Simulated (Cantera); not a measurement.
What does this Cantera script print?

```python
import numpy as np
import cantera as ct

gas_names = """
    C CCL CCL2 CCL3 CCL4 CH CHCL CHCL3 CH2 CH2CL2 CH3 CH3CL CH4 C2 C2CL2 C2CL4 C2CL6 C2H C2HCL
    C2H2,acetylene C2H2,vinylidene C2H3,vinyl C2H4 C2H5 C2H6 C3 C3H3,propargyl C3H4,allene C3H4,propyne
    C3H4,cyclo- C3H5,allyl C3H6,propylene C3H6,cyclo- C3H7,n-propyl C3H7,i-propyl C3H8 C4 C4H2
    C4H4,1,3-cyclo- C4H6,butadiene C4H6,2-butyne C4H6,cyclo- C4H8,1-butene C4H8,cis2-buten
    C4H8,tr2-butene C4H8,isobutene C4H8,cyclo- C4H9,n-butyl C4H9,i-butyl C4H9,s-butyl C4H9,t-butyl
    C4H10,isobutane C4H10,n-butane C5 C5H6,1,3cyclo- C5H8,cyclo- C5H10,1-pentene C5H10,cyclo-
    C5H11,pentyl C5H11,t-pentyl C5H12,n-pentane C5H12,i-pentane CH3C(CH3)2CH3 C6H2 C6H5,phenyl C6H6
    C6H10,cyclo- C6H12,1-hexene C6H12,cyclo- C6H13,n-hexyl C7H7,benzyl C7H8 C7H14,1-heptene
    C7H15,n-heptyl C7H16,n-heptane C8H8,styrene C8H10,ethylbenz C8H16,1-octene C8H17,n-octyl
    C8H18,isooctane C8H18,n-octane C9H19,n-nonyl C10H8,naphthale C10H21,n-decyl C12H9,o-bipheny
    C12H10,bipheny CL CL2 H HCL H2 Si SiC SiC2 SiC4H12 SiCL SiCL2 SiCL3 SiCL4 SiH SiHCL3 SiH2 SiH2CL2
    SiH3 SiH3CL SiH4 Si2 Si2C Si3
""".split()
cond_names = """
    C(gr) C6H6(L) C7H8(L) C8H18(L),n-octa Si(cr) Si(L) SiC(b)
""".split()


def load(file, names, dense=False):
    # The tables refer to 1 bar. Condensed volumes are neglected.
    table = {s.name: s for s in ct.Species.list_from_file(file)}
    out = []
    for n in names:
        d = dict(table[n].input_data)
        d["thermo"] = dict(d["thermo"], **{"reference-pressure": 1e5})
        if dense:
            d["equation-of-state"] = {"model": "constant-volume", "density": "1e6 g/cm^3"}
        out.append(ct.Species.from_dict(d))
    return out


gas = ct.Solution(thermo="ideal-gas", species=load("nasa_gas.yaml", gas_names))
cond = {s.name: ct.Solution(thermo="fixed-stoichiometry", species=[s], name=s.name)
        for s in load("nasa_condensed.yaml", cond_names, dense=True)}
atoms = {
    'CH3SiH3': {'C': 1, 'H': 6, 'Si': 1},
    'HCl': {'H': 1, 'CL': 1},
    'H2': {'H': 2},
}
top_T = {'C(gr)': 4500, 'SiC(b)': 3050}  # K; cautious upper limits of use, not melting points


def equilibrate(T, P, feed):
    n = {}
    for name, mol in feed.items():
        for a, k in atoms[name].items():
            n[a] = n.get(a, 0.0) + k * mol
    gas.TPX = T, P, n
    mass = sum(n.values()) * gas.mean_molecular_weight
    gas.equilibrate("TP")
    valid = [c for c in cond.values() if c.min_temp <= T <= top_T.get(c.name, c.max_temp)]
    mix = ct.Mixture([(gas, mass / gas.mean_molecular_weight)] + [(c, 0.0) for c in valid])
    mix.T, mix.P = T, P
    mix.equilibrate("TP", solver="vcs", rtol=1e-11, max_steps=5000)
    return mix


results = []
feed = {'CH3SiH3': 1, 'HCl': 0.96, 'H2': 3.9}  # mol
P = 45000  # Pa
for T in [1348, 1498, 1648, 1798, 1948, 2098, 2248]:
    mix = equilibrate(T, P, feed)
    results.append((T, P, feed, dict(zip(mix.species_names, mix.species_moles))))

top = {s: max(r[3][s] / sum(r[3][g] for g in gas_names) for r in results) for s in gas_names}
cols = sorted((s for s in top if top[s] > 0.001), key=lambda s: -top[s])[:5]
seen = [c for c in cond_names if any(r[3].get(c, 0) > 1e-12 for r in results)]
print("log10 of partial pressures in bar; condensed amounts in mol")
print(f"{'T/K':>10s}" + "".join(f"{s[:9]:>10s}" for s in cols + seen))
for T, P, feed, n in results:
    ng = sum(n[g] for g in gas_names)
    print(f"{T:10.4g}" + "".join(f"{np.log10(max(n[s] / ng * P / 1e5, 1e-99)):10.3f}" for s in cols)
          + "".join(f"{n.get(c, 0):10.4g}" for c in seen))
```

It prints:

```
log10 of partial pressures in bar; condensed amounts in mol
       T/K        H2       HCL         H     SiCL2 C2H2,acet     C(gr)    SiC(b)
      1348    -0.403    -1.273    -5.837    -3.907    -6.749         0    0.9903
      1498    -0.403    -1.266    -4.967    -3.662    -5.661         0    0.9943
      1648    -0.403    -1.266    -4.252    -3.487    -4.753  0.002159    0.9935
      1798    -0.403    -1.269    -3.655    -3.266    -4.166  0.005443      0.99
      1948    -0.403    -1.275    -3.149    -3.086    -3.672  0.005974    0.9852
      2098    -0.405    -1.282    -2.714    -2.938    -3.250 0.0003552    0.9789
      2248    -0.407    -1.296    -2.338    -2.759    -3.021         0    0.9654
```

Cantera equilibrium calculation (NASA polynomials, part measured and part estimated; ideal gas, pure solids and liquids). The feed counts by its element totals alone. The tables' values for SiCl3, SiCl are old estimates; treat these amounts as uncertain. Gases not in the tables: Si2H6 and higher silanes.
